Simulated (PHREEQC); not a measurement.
Part of a PHREEQC output (ion-association model, phreeqc.dat) (species under 1e-09 mol/kgw left out):

```
Initial solution 1.

-----------------------------Solution composition------------------------------

	Elements           Molality       Moles

	Br                3.600e-02   3.600e-02
	Cd                1.800e-02   1.800e-02
	Cl                5.000e-04   5.000e-04
	Mg                2.600e-02   2.600e-02
	Mn(2)             2.500e-04   2.500e-04
	N(5)              5.200e-02   5.200e-02

----------------------------Description of solution----------------------------

                                       pH  =   6.237      Charge balance
                                       pe  =   4.000
    Specific Conductance (µS/cm,  25°C)  = 7088
                        Density (g/cm³)  =   1.00431
                               Volume (L)  =   1.00445
                        Activity of water  =   0.998
                 Ionic strength (mol/kgw)  =   1.108e-01
                       Mass of water (kg)  =   1.000e+00
                 Total alkalinity (eq/kg)  =   4.699e-18
                       Temperature (°C)  =  25.00
                  Electrical balance (eq)  =  -3.937e-16
 Percent error, 100*(Cat-|An|)/(Cat+|An|)  =  -0.00
                               Iterations  =   7
                                  Total H  = 1.110124e+02
                                  Total O  = 5.566222e+01

----------------------------Distribution of species----------------------------

                                               Log       Log       Log    mole V
   Species          Molality    Activity  Molality  Activity     Gamma  cm³/mol

   H+              7.049e-07   5.788e-07    -6.152    -6.237    -0.086      0.00
   OH-             2.315e-08   1.745e-08    -7.635    -7.758    -0.123     -3.70
   H2O             5.551e+01   9.979e-01     1.744    -0.001     0.000     18.07
Br            3.600e-02
   Br-             2.507e-02   1.868e-02    -1.601    -1.729    -0.128     24.83
   CdBr+           9.487e-03   7.357e-03    -2.023    -2.133    -0.110     (0)
   CdBr2           7.195e-04   7.381e-04    -3.143    -3.132     0.011     (0)
Cd            1.800e-02
   CdBr+           9.487e-03   7.357e-03    -2.023    -2.133    -0.110     (0)
   Cd+2            7.361e-03   2.663e-03    -2.133    -2.575    -0.442    -18.05
   CdBr2           7.195e-04   7.381e-04    -3.143    -3.132     0.011     (0)
   CdNO3+          3.320e-04   2.575e-04    -3.479    -3.589    -0.110     17.79
   CdCl+           9.958e-05   7.723e-05    -4.002    -4.112    -0.110      6.85
   CdOH+           4.924e-07   3.818e-07    -6.308    -6.418    -0.110     (0)
   CdCl2           9.531e-08   9.777e-08    -7.021    -7.010     0.011     23.14
   CdOHCl          5.361e-08   5.500e-08    -7.271    -7.260     0.011     (0)
   Cd2OH+3         4.907e-08   4.980e-09    -7.309    -8.303    -0.994     (0)
Cl            5.000e-04
   Cl-             4.000e-04   3.037e-04    -3.398    -3.518    -0.120     18.35
   CdCl+           9.958e-05   7.723e-05    -4.002    -4.112    -0.110      6.85
   MnCl+           1.545e-07   1.200e-07    -6.811    -6.921    -0.110     -2.92
   CdCl2           9.531e-08   9.777e-08    -7.021    -7.010     0.011     23.14
   CdOHCl          5.361e-08   5.500e-08    -7.271    -7.260     0.011     (0)
Mg            2.600e-02
   Mg+2            2.600e-02   1.031e-02    -1.585    -1.987    -0.402    -21.11
   MgOH+           8.108e-08   6.452e-08    -7.091    -7.190    -0.099     (0)
Mn(2)         2.500e-04
   Mn+2            2.493e-04   9.698e-05    -3.603    -4.013    -0.410    -18.07
   Mn(NO3)2        5.577e-07   5.721e-07    -6.254    -6.243     0.011     41.04
   MnCl+           1.545e-07   1.200e-07    -6.811    -6.921    -0.110     -2.92
   MnOH+           5.533e-09   4.298e-09    -8.257    -8.367    -0.110     (0)
N(5)          5.200e-02
   NO3-            5.167e-02   3.849e-02    -1.287    -1.415    -0.128     29.78
   CdNO3+          3.320e-04   2.575e-04    -3.479    -3.589    -0.110     17.79
   Mn(NO3)2        5.577e-07   5.721e-07    -6.254    -6.243     0.011     41.04

------------------------------Saturation indices-------------------------------

  Phase               SI** log IAP   log K(298 K,   1 atm)

  Cd(OH)2          -3.75      9.90   13.65  Cd(OH)2
  H2(g)           -20.52    -23.62   -3.10  H2
  H2O(g)           -1.50     -0.00    1.50  H2O
  Hausmannite     -15.17     45.86   61.03  Mn3O4
  Manganite        -6.64     18.70   25.34  MnOOH
  O2(g)           -42.24    -45.13   -2.89  O2
  Pyrochroite      -6.74      8.46   15.20  Mn(OH)2
  Pyrolusite      -12.45     28.93   41.38  MnO2:H2O

**For a gas, SI = log10(fugacity). Fugacity = pressure * phi / 1 atm.
  For ideal gases, phi = 1.
```

### Question
What share of the Br does its main species hold, and what mean charge does dissolved Br carry?

### Answer
Br- holds 70 % of the Br; over all its species the charge per Br is -0.43.

This is a speciation only: nothing precipitates in the calculation. Species that the database lacks are ignored. Rows of some solids may be left out of the saturation table. The pe isn't typed and stays at its default of 4, so the indices of metals, sulfur and redox gases mean little. The printed conductance leaves out ions that have no diffusion coefficient in the database.
